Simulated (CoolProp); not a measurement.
Values from CoolProp's reference Helmholtz-energy equation of state, Akasaka 2012.

For CF3OCH3 (HFE-143m), give the phase and the density (kg/m³), cp (kJ/(kg K)), expansivity (1/kK) at 10.95 °C and 4.66 MPa; 123.95 °C and 4.66 MPa.


- 10.95 °C and 4.66 MPa: liquid; density 1160, cp 1.40, expansivity 2.48
- 123.95 °C and 4.66 MPa: supercritical; density 343, cp 3.48, expansivity 38.0
